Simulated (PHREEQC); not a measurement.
**Acid mine or pickling water**

Model water analysis in mg/L, 50 °C, pH 2.2, pe 10.8:

| constituent | mg/L |
|---|---|
| Na | 66.5 |
| K | 0.156 |
| Ca | 87.7 |
| Mg | 8.2 |
| Cl | 82.6 |
| S(6) as SO4 | 870 |
| Mn(2) | 0.457 |

Valence states are taken as typed.

All values are PHREEQC results (ion-association model, wateq4f.dat), not measurements.

Task: Give the saturation index SI = log(IAP/K) of Epsomite (MgSO4:7H2O), Gypsum (CaSO4:2H2O), before anything precipitates. Which could form?

Result: Epsomite -4.52; Gypsum -1.00. All of them are undersaturated. (pH 2.20.)

At this temperature some constants are extrapolated from 25 °C, and those without enthalpy data are left unchanged.
